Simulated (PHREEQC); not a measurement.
PHREEQC input (Pitzer model, pitzer.dat):

```
SOLUTION 1
  temp 25
  units mol/kgw
  pH 7 charge
  S(6) 0.0049
  Cl 0.024
  Sr 0.012
  Br 9.3e-05
  K 9.3e-05
END
```

Output (species under 1e-10 mol/kgw left out):

```
Initial solution 1.

-----------------------------Solution composition------------------------------

	Elements           Molality       Moles

	Br                9.300e-05   9.300e-05
	Cl                2.400e-02   2.400e-02
	K                 9.300e-05   9.300e-05
	S(6)              4.900e-03   4.900e-03
	Sr                1.200e-02   1.200e-02

----------------------------Description of solution----------------------------

                                       pH  =   2.137      Charge balance
                                       pe  =   4.000
    Specific Conductance (µS/cm,  25°C)  = 5870
                        Density (g/cm³)  =   0.99910
                               Volume (L)  =   1.00330
                        Activity of water  =   0.999
                 Ionic strength (mol/kgw)  =   4.866e-02
                       Mass of water (kg)  =   1.000e+00
                 Total alkalinity (eq/kg)  =  -9.800e-03
                       Temperature (°C)  =  25.00
                  Electrical balance (eq)  =  -1.890e-12
 Percent error, 100*(Cat-|An|)/(Cat+|An|)  =  -0.00
                               Iterations  =  16
                         Gamma iterations  =   3
                      Osmotic coefficient  =   0.88081
                         Density of water  =   0.99704
                                  Total H  = 1.110222e+02
                                  Total O  = 5.552582e+01

----------------------------Distribution of species----------------------------

                                                    MacInnes  MacInnes
                                MacInnes       Log       Log       Log    mole V
   Species          Molality    Activity  Molality  Activity     Gamma  cm³/mol

   H+              8.731e-03   7.290e-03    -2.059    -2.137    -0.078      0.00
   H2O             5.551e+01   9.992e-01     1.744    -0.000     0.000     18.07
Br            9.300e-05
   Br-             9.300e-05   7.619e-05    -4.032    -4.118    -0.087     24.84
Cl            2.400e-02
   Cl-             2.400e-02   1.961e-02    -1.620    -1.708    -0.088     18.25
K             9.300e-05
   K+              9.300e-05   7.721e-05    -4.032    -4.112    -0.081      9.17
S(6)          4.900e-03
   SO4-2           3.831e-03   1.216e-03    -2.417    -2.915    -0.498     15.34
   HSO4-           1.069e-03   8.446e-04    -2.971    -3.073    -0.102     40.45
Sr            1.200e-02
   Sr+2            1.200e-02   5.353e-03    -1.921    -2.271    -0.351    -17.30

------------------------------Saturation indices-------------------------------

  Phase               SI** log IAP   log K(298 K,   1 atm)

  Arcanite         -9.26    -11.14   -1.88  K2SO4
  Celestite         1.47     -5.19   -6.66  SrSO4
  H2O(g)           -1.50     -0.00    1.50  H2O
  Misenite        -55.32    -66.13  -10.81  K8H6(SO4)7
  Sylvite          -6.72     -5.82    0.90  KCl

**For a gas, SI = log10(fugacity). Fugacity = pressure * phi / 1 atm.
  For ideal gases, phi = 1.
```

No solid was allowed to form. Saturation is exceeded, for instance for Celestite; the values hold only as long as no solid forms. Species that the database lacks are ignored. Rows of some solids may be left out of the saturation table. The pe isn't typed and stays at its default of 4, so the indices of metals, sulfur and redox gases mean little.
